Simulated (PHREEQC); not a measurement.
PHREEQC input (ion-association model, wateq4f.dat):

```
SOLUTION 1
  temp 25
  units mol/kgw
  pH 7 charge
  Cl 0.0082
  Ni 0.0041
  S(6) 0.22
  Na 0.44
END
```

Output:

```
Initial solution 1.

-----------------------------Solution composition------------------------------

	Elements           Molality       Moles

	Cl                8.200e-03   8.200e-03
	Na                4.400e-01   4.400e-01
	Ni                4.100e-03   4.100e-03
	S(6)              2.200e-01   2.200e-01

----------------------------Description of solution----------------------------

                                       pH  =   6.880      Charge balance
                                       pe  =   4.000
                        Activity of water  =   0.990
                 Ionic strength (mol/kgw)  =   5.404e-01
                       Mass of water (kg)  =   1.000e+00
                 Total alkalinity (eq/kg)  =  -9.787e-17
                       Temperature (°C)  =  25.00
                  Electrical balance (eq)  =   1.209e-13
 Percent error, 100*(Cat-|An|)/(Cat+|An|)  =   0.00
                               Iterations  =   8
                                  Total H  = 1.110124e+02
                                  Total O  = 5.638622e+01

----------------------------Distribution of species----------------------------

                                               Log       Log       Log    mole V
   Species          Molality    Activity  Molality  Activity     Gamma  cm³/mol

   H+              1.732e-07   1.319e-07    -6.761    -6.880    -0.118      0.00
   OH-             1.199e-07   7.509e-08    -6.921    -7.124    -0.203     (0)
   H2O             5.551e+01   9.896e-01     1.744    -0.005     0.000     18.07
Cl            8.200e-03
   Cl-             8.192e-03   5.227e-03    -2.087    -2.282    -0.195     (0)
   NiCl+           8.283e-06   6.093e-06    -5.082    -5.215    -0.133     (0)
   NiCl2           1.021e-07   1.156e-07    -6.991    -6.937     0.054     (0)
H(0)          2.176e-25
   H2              1.088e-25   1.232e-25   -24.963   -24.909     0.054     (0)
Na            4.400e-01
   Na+             3.791e-01   2.682e-01    -0.421    -0.571    -0.150     (0)
   NaSO4-          6.094e-02   4.189e-02    -1.215    -1.378    -0.163     (0)
Ni            4.100e-03
   NiSO4           2.489e-03   2.819e-03    -2.604    -2.550     0.054     (0)
   Ni+2            1.585e-03   4.640e-04    -2.800    -3.333    -0.534     (0)
   Ni(SO4)2-2      1.612e-05   4.718e-06    -4.793    -5.326    -0.534     (0)
   NiCl+           8.283e-06   6.093e-06    -5.082    -5.215    -0.133     (0)
   NiOH+           6.532e-07   4.805e-07    -6.185    -6.318    -0.133     (0)
   NiCl2           1.021e-07   1.156e-07    -6.991    -6.937     0.054     (0)
   Ni(OH)2         2.305e-09   2.611e-09    -8.637    -8.583     0.054     (0)
   Ni(OH)3-        2.663e-13   1.958e-13   -12.575   -12.708    -0.133     (0)
O(0)          0.000e+00
   O2              0.000e+00   0.000e+00   -42.624   -42.570     0.054     (0)
S(6)          2.200e-01
   SO4-2           1.565e-01   3.116e-02    -0.805    -1.506    -0.701     (0)
   NaSO4-          6.094e-02   4.189e-02    -1.215    -1.378    -0.163     (0)
   NiSO4           2.489e-03   2.819e-03    -2.604    -2.550     0.054     (0)
   Ni(SO4)2-2      1.612e-05   4.718e-06    -4.793    -5.326    -0.534     (0)
   HSO4-           6.045e-07   3.997e-07    -6.219    -6.398    -0.180     (0)

------------------------------Saturation indices-------------------------------

  Phase               SI** log IAP   log K(298 K,   1 atm)

  Bunsenite        -2.03     10.42   12.45  NiO
  H2(g)           -21.76    -24.91   -3.15  H2
  H2O(g)           -1.51     -0.00    1.51  H2O
  Halite           -4.44     -2.85    1.58  NaCl
  Mirabilite       -1.58     -2.69   -1.11  Na2SO4:10H2O
  Morenosite       -2.51     -4.87   -2.36  NiSO4:7H2O
  Ni(OH)2          -0.38     10.42   10.80  Ni(OH)2
  Ni4(OH)6SO4      -5.59     26.41   32.00  Ni4(OH)6SO4
  O2(g)           -39.68    -42.57   -2.89  O2
  Retgersite       -2.83     -4.87   -2.04  NiSO4:6H2O
  Thenardite       -2.47     -2.65   -0.18  Na2SO4

**For a gas, SI = log10(fugacity). Fugacity = pressure * phi / 1 atm.
  For ideal gases, phi = 1.
```

Precipitation was switched off in this run. Species that the database lacks are ignored. Rows of some solids may be left out of the saturation table. The pe isn't typed and stays at its default of 4, so the indices of metals, sulfur and redox gases mean little.
